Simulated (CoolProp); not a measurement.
A simple Rankine cycle with diethyl ether: condensing at 293.15 K, boiler at 0.318 MPa, turbine inlet 384.2 K, turbine efficiency 0.75, pump efficiency 0.8, no recuperator. Each further row changes one setting.

Values from CoolProp's reference Helmholtz-energy equation of state, Thol 2014.

```
case                             thermal efficiency (%)  net work (kJ/kg)  heat in (kJ/kg)  turbine exit temperature (K)  volume ratio over the turbine
-------------------------------  ----------------------  ----------------  ---------------  ----------------------------  -----------------------------
as stated                                           9.4                 ?              525                         353.3                           5.22
turbine inlet 404.2 K                               9.3                 ?              565                         373.3                           5.20
condensing temperature 285.15 K                    10.8              58.7              543                         347.8                              ?
boiler pressure 0.223 MPa                           7.6                 ?              528                             ?                              ?
turbine efficiency 0.65                             8.1              42.8              525                         356.9                           5.28
```

Complete the blanks.


- as stated, net work (kJ/kg): 49.4
- turbine inlet 404.2 K, net work (kJ/kg): 52.5
- condensing temperature 285.15 K, volume ratio over the turbine: 7.17
- boiler pressure 0.223 MPa, net work (kJ/kg): 39.9
- boiler pressure 0.223 MPa, turbine exit temperature (K): 360.2
- boiler pressure 0.223 MPa, volume ratio over the turbine: 3.66
